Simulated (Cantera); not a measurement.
A Cantera script and what it prints.

```python
import numpy as np
import cantera as ct

gas_names = """
    C CF CF2 CF3 CF4 CH CHF3 CH2 CH2F2 CH3 CH3F CH4 C2 C2F2 C2F4 C2H C2HF C2H2,acetylene C2H2,vinylidene
    C2H3,vinyl C2H4 C2H5 C2H6 C3 C3H3,propargyl C3H4,allene C3H4,propyne C3H4,cyclo- C3H5,allyl
    C3H6,propylene C3H6,cyclo- C3H7,n-propyl C3H7,i-propyl C3H8 C4 C4H2 C4H4,1,3-cyclo- C4H6,butadiene
    C4H6,2-butyne C4H6,cyclo- C4H8,1-butene C4H8,cis2-buten C4H8,tr2-butene C4H8,isobutene C4H8,cyclo-
    C4H9,n-butyl C4H9,i-butyl C4H9,s-butyl C4H9,t-butyl C4H10,isobutane C4H10,n-butane C5 C5H6,1,3cyclo-
    C5H8,cyclo- C5H10,1-pentene C5H10,cyclo- C5H11,pentyl C5H11,t-pentyl C5H12,n-pentane C5H12,i-pentane
    CH3C(CH3)2CH3 C6H2 C6H5,phenyl C6H6 C6H10,cyclo- C6H12,1-hexene C6H12,cyclo- C6H13,n-hexyl
    C7H7,benzyl C7H8 C7H14,1-heptene C7H15,n-heptyl C7H16,n-heptane C8H8,styrene C8H10,ethylbenz
    C8H16,1-octene C8H17,n-octyl C8H18,isooctane C8H18,n-octane C9H19,n-nonyl C10H8,naphthale
    C10H21,n-decyl C12H9,o-bipheny C12H10,bipheny F F2 H HF H2 H2F2 H3F3 H4F4 H5F5 H6F6 H7F7
""".split()
cond_names = """
    C(gr) C6H6(L) C7H8(L) C8H18(L),n-octa
""".split()


def load(file, names, dense=False):
    # The tables refer to 1 bar. Condensed volumes are neglected.
    table = {s.name: s for s in ct.Species.list_from_file(file)}
    out = []
    for n in names:
        d = dict(table[n].input_data)
        d["thermo"] = dict(d["thermo"], **{"reference-pressure": 1e5})
        if dense:
            d["equation-of-state"] = {"model": "constant-volume", "density": "1e6 g/cm^3"}
        out.append(ct.Species.from_dict(d))
    return out


gas = ct.Solution(thermo="ideal-gas", species=load("nasa_gas.yaml", gas_names))
cond = {s.name: ct.Solution(thermo="fixed-stoichiometry", species=[s], name=s.name)
        for s in load("nasa_condensed.yaml", cond_names, dense=True)}
atoms = {
    'CH2F2': {'C': 1, 'H': 2, 'F': 2},
    'CH4': {'C': 1, 'H': 4},
    'H2': {'H': 2},
}
top_T = {'C(gr)': 4500}  # K; cautious upper limits of use, not melting points


def equilibrate(T, P, feed):
    n = {}
    for name, mol in feed.items():
        for a, k in atoms[name].items():
            n[a] = n.get(a, 0.0) + k * mol
    gas.TPX = T, P, n
    mass = sum(n.values()) * gas.mean_molecular_weight
    gas.equilibrate("TP")
    valid = [c for c in cond.values() if c.min_temp <= T <= top_T.get(c.name, c.max_temp)]
    mix = ct.Mixture([(gas, mass / gas.mean_molecular_weight)] + [(c, 0.0) for c in valid])
    mix.T, mix.P = T, P
    mix.equilibrate("TP", solver="vcs", rtol=1e-11, max_steps=5000)
    return mix


results = []
feed = {'CH2F2': 1, 'CH4': 0.34, 'H2': 0.11}  # mol
T = 2198  # K
P = 1200  # Pa
mix = equilibrate(T, P, feed)
results.append((T, P, feed, dict(zip(mix.species_names, mix.species_moles))))
print(gas.report(threshold=0.001))
for i in range(1, mix.n_phases):
    print(f"{mix.phase(i).name:16s} {mix.phase_moles(i):12.5e} mol")
```

Result:

```
       temperature   2198 K
          pressure   1200 Pa
           density   0.0009674 kg/m^3
  mean mol. weight   14.733 kg/kmol
   phase of matter   gas

                          1 kg             1 kmol
                     ---------------   ---------------
          enthalpy       -8.6694e+06       -1.2772e+08  J
   internal energy       -9.9098e+06         -1.46e+08  J
           entropy             17909        2.6385e+05  J/K
    Gibbs function       -4.8033e+07       -7.0766e+08  J
 heat capacity c_p            2327.3             34287  J/K
 heat capacity c_v            1762.9             25973  J/K

                      mass frac. Y      mole frac. X     chem. pot. / RT
                     ---------------   ---------------   ---------------
                 H         0.0017928          0.026203           -12.767
                HF           0.96057           0.70737           -44.645
                H2          0.036356           0.26569           -25.534
     [  +92 minor]          0.001277        0.00073816

C(gr)             1.33616e+00 mol
```

Equilibrium computed with Cantera from the NASA thermochemical tables; the gas is ideal and each condensed phase is pure.
